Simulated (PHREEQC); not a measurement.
PHREEQC input (ion-association model, wateq4f.dat):

```
SOLUTION 1
  temp 75
  units mol/kgw
  pH 7 charge
  Cl 0.126
  Cu(2) 0.063
  N(5) 0.0049
  B 0.086
END
```

Output (species under 1e-10 mol/kgw left out):

```
Initial solution 1.

-----------------------------Solution composition------------------------------

	Elements           Molality       Moles

	B                 8.600e-02   8.600e-02
	Cl                1.260e-01   1.260e-01
	Cu(2)             6.300e-02   6.300e-02
	N(5)              4.900e-03   4.900e-03

----------------------------Description of solution----------------------------

                                       pH  =   2.409      Charge balance
                                       pe  =   4.000
                        Activity of water  =   0.996
                 Ionic strength (mol/kgw)  =   1.394e-01
                       Mass of water (kg)  =   1.000e+00
                 Total alkalinity (eq/kg)  =  -4.900e-03
                       Temperature (°C)  =  75.00
                  Electrical balance (eq)  =   2.133e-14
 Percent error, 100*(Cat-|An|)/(Cat+|An|)  =   0.00
                               Iterations  =  11
                                  Total H  = 1.112753e+02
                                  Total O  = 5.577892e+01

----------------------------Distribution of species----------------------------

                                               Log       Log       Log    mole V
   Species          Molality    Activity  Molality  Activity     Gamma  cm³/mol

   H+              4.900e-03   3.903e-03    -2.310    -2.409    -0.099      0.00
   H2O             5.551e+01   9.956e-01     1.744    -0.002     0.000     18.48
B             8.600e-02
   H3BO3           8.600e-02   8.881e-02    -1.066    -1.052     0.014     (0)
   H2BO3-          4.137e-08   2.860e-08    -7.383    -7.544    -0.160     (0)
Cl            1.260e-01
   Cl-             9.822e-02   7.047e-02    -1.008    -1.152    -0.144     (0)
   CuCl+           2.561e-02   1.855e-02    -1.592    -1.732    -0.140     (0)
   CuCl2           1.080e-03   1.115e-03    -2.967    -2.953     0.014     (0)
   CuCl3-          8.223e-07   5.954e-07    -6.085    -6.225    -0.140     (0)
   CuCl4-2         1.865e-09   5.667e-10    -8.729    -9.247    -0.517     (0)
Cu(2)         6.300e-02
   Cu+2            3.631e-02   1.201e-02    -1.440    -1.920    -0.480     (0)
   CuCl+           2.561e-02   1.855e-02    -1.592    -1.732    -0.140     (0)
   CuCl2           1.080e-03   1.115e-03    -2.967    -2.953     0.014     (0)
   CuCl3-          8.223e-07   5.954e-07    -6.085    -6.225    -0.140     (0)
   Cu2(OH)2+2      9.542e-08   2.885e-08    -7.020    -7.540    -0.519     (0)
   CuOH+           4.232e-08   3.065e-08    -7.373    -7.514    -0.140     (0)
   CuCl4-2         1.865e-09   5.667e-10    -8.729    -9.247    -0.517     (0)
N(5)          4.900e-03
   NO3-            4.900e-03   3.445e-03    -2.310    -2.463    -0.153     (0)

------------------------------Saturation indices-------------------------------

  Phase               SI** log IAP   log K(348 K,   1 atm)

  Atacamite        -3.15      2.23    5.37  Cu2(OH)3Cl
  Cu(OH)2          -4.14      2.89    7.03  Cu(OH)2
  Cu2(OH)3NO3      -6.50      0.92    7.41  Cu2(OH)3NO3
  H2(g)           -12.82    -16.15   -3.34  H2
  H2O(g)           -0.40     -0.00    0.40  H2O
  Melanothallite   -6.66     -4.22    2.43  CuCl2
  O2(g)           -43.16    -46.26   -3.10  O2
  Tenorite         -3.12      2.89    6.02  CuO

**For a gas, SI = log10(fugacity). Fugacity = pressure * phi / 1 atm.
  For ideal gases, phi = 1.
```

Precipitation was switched off in this run. At this temperature some constants are extrapolated from 25 °C, and those without enthalpy data are left unchanged. Rows of some solids may be left out of the saturation table. The pe isn't typed and stays at its default of 4, so the indices of metals, sulfur and redox gases mean little. Solids whose constants lack an enthalpy keep their 25 °C log K in the table.
